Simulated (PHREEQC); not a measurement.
Part of a PHREEQC output (ion-association model, wateq4f.dat) (species under 1e-09 mol/kgw left out):

```
Initial solution 1.

-----------------------------Solution composition------------------------------

	Elements           Molality       Moles

	Ca                1.930e-02   1.930e-02
	Cl                7.200e-03   7.200e-03
	K                 1.400e-02   1.400e-02
	Mg                3.950e-03   3.950e-03
	Na                4.960e-02   4.960e-02
	S(6)              5.710e-02   5.710e-02
	Zn                9.810e-04   9.810e-04

----------------------------Description of solution----------------------------

                                       pH  =   2.140
                                       pe  =   8.000
                        Activity of water  =   0.998
                 Ionic strength (mol/kgw)  =   1.385e-01
                       Mass of water (kg)  =   1.000e+00
                 Total alkalinity (eq/kg)  =  -1.873e-02
                       Temperature (°C)  =  20.00
                  Electrical balance (eq)  =   9.391e-03
 Percent error, 100*(Cat-|An|)/(Cat+|An|)  =   5.12
                               Iterations  =   8
                                  Total H  = 1.110312e+02
                                  Total O  = 5.573462e+01

----------------------------Distribution of species----------------------------

                                               Log       Log       Log    mole V
   Species          Molality    Activity  Molality  Activity     Gamma  cm³/mol

   H+              8.907e-03   7.244e-03    -2.050    -2.140    -0.090      0.00
   H2O             5.551e+01   9.975e-01     1.744    -0.001     0.000     18.05
Ca            1.930e-02
   Ca+2            1.083e-02   3.889e-03    -1.965    -2.410    -0.445     (0)
   CaSO4           8.036e-03   8.296e-03    -2.095    -2.081     0.014     (0)
   CaHSO4+         4.335e-04   3.318e-04    -3.363    -3.479    -0.116     (0)
Cl            7.200e-03
   Cl-             7.197e-03   5.337e-03    -2.143    -2.273    -0.130     (0)
   ZnCl+           2.562e-06   1.914e-06    -5.591    -5.718    -0.127     (0)
   ZnCl2           1.015e-08   1.048e-08    -7.993    -7.980     0.014     (0)
K             1.400e-02
   K+              1.309e-02   9.708e-03    -1.883    -2.013    -0.130     (0)
   KSO4-           9.089e-04   6.999e-04    -3.041    -3.155    -0.113     (0)
Mg            3.950e-03
   Mg+2            2.143e-03   8.092e-04    -2.669    -3.092    -0.423     (0)
   MgSO4           1.807e-03   1.866e-03    -2.743    -2.729     0.014     (0)
Na            4.960e-02
   Na+             4.706e-02   3.601e-02    -1.327    -1.444    -0.116     (0)
   NaSO4-          2.545e-03   1.960e-03    -2.594    -2.708    -0.113     (0)
S(6)          5.710e-02
   SO4-2           3.334e-02   1.121e-02    -1.477    -1.950    -0.473     (0)
   HSO4-           9.389e-03   7.097e-03    -2.027    -2.149    -0.122     (0)
   CaSO4           8.036e-03   8.296e-03    -2.095    -2.081     0.014     (0)
   NaSO4-          2.545e-03   1.960e-03    -2.594    -2.708    -0.113     (0)
   MgSO4           1.807e-03   1.866e-03    -2.743    -2.729     0.014     (0)
   KSO4-           9.089e-04   6.999e-04    -3.041    -3.155    -0.113     (0)
   CaHSO4+         4.335e-04   3.318e-04    -3.363    -3.479    -0.116     (0)
   ZnSO4           4.082e-04   4.214e-04    -3.389    -3.375     0.014     (0)
   Zn(SO4)2-2      1.164e-04   3.994e-05    -3.934    -4.399    -0.465     (0)
Zn            9.810e-04
   Zn+2            4.538e-04   1.667e-04    -3.343    -3.778    -0.435     (0)
   ZnSO4           4.082e-04   4.214e-04    -3.389    -3.375     0.014     (0)
   Zn(SO4)2-2      1.164e-04   3.994e-05    -3.934    -4.399    -0.465     (0)
   ZnCl+           2.562e-06   1.914e-06    -5.591    -5.718    -0.127     (0)
   ZnCl2           1.015e-08   1.048e-08    -7.993    -7.980     0.014     (0)

------------------------------Saturation indices-------------------------------

  Phase               SI** log IAP   log K(293 K,   1 atm)

  Bianchite        -3.97     -5.73   -1.76  ZnSO4:6H2O
  Brucite         -15.99      1.19   17.18  Mg(OH)2
  Epsomite         -2.87     -5.05   -2.18  MgSO4:7H2O
  Goslarite        -3.73     -5.74   -2.00  ZnSO4:7H2O
  Gypsum            0.22     -4.36   -4.58  CaSO4:2H2O
  H2(g)           -20.28    -23.41   -3.13  H2
  H2O(g)           -1.64     -0.00    1.64  H2O
  Halite           -5.29     -3.72    1.57  NaCl
  Mirabilite       -3.50     -4.85   -1.35  Na2SO4:10H2O
  O2(g)           -44.35    -47.21   -2.85  O2
  Portlandite     -21.32      1.87   23.19  Ca(OH)2
  Thenardite       -4.67     -4.84   -0.17  Na2SO4
  Zincite(c)      -10.91      0.50   11.41  ZnO
  Zincosite        -8.98     -5.73    3.25  ZnSO4
  Zn(OH)2-a       -11.95      0.50   12.45  Zn(OH)2
  Zn(OH)2-b       -11.25      0.50   11.75  Zn(OH)2
  Zn(OH)2-c       -11.70      0.50   12.20  Zn(OH)2
  Zn(OH)2-e       -11.00      0.50   11.50  Zn(OH)2
  Zn(OH)2-g       -11.21      0.50   11.71  Zn(OH)2
  Zn2(OH)2SO4     -12.73     -5.23    7.50  Zn2(OH)2SO4
  Zn2(OH)3Cl      -18.61     -3.41   15.20  Zn2(OH)3Cl
  Zn3O(SO4)2      -30.75    -10.96   19.80  ZnO:2ZnSO4
  Zn4(OH)6SO4     -32.63     -4.23   28.40  Zn4(OH)6SO4
  Zn5(OH)8Cl2     -44.82     -6.32   38.50  Zn5(OH)8Cl2
  ZnCl2           -15.57     -8.32    7.25  ZnCl2
  ZnMetal         -45.99    -19.78   26.22  Zn
  ZnO(a)          -10.81      0.50   11.31  ZnO
  ZnSO4:H2O        -5.29     -5.73   -0.44  ZnSO4:H2O

**For a gas, SI = log10(fugacity). Fugacity = pressure * phi / 1 atm.
  For ideal gases, phi = 1.
```

### Question
What share of the Na does its main species hold, and what mean charge does dissolved Na carry?

### Answer
Na+ holds 95 % of the Na; over all its species the charge per Na is 0.90.

This is a speciation only: nothing precipitates in the calculation. The solution is supersaturated, for example in Gypsum, so a real one may precipitate; this is no full list. Rows of some solids may be left out of the saturation table.
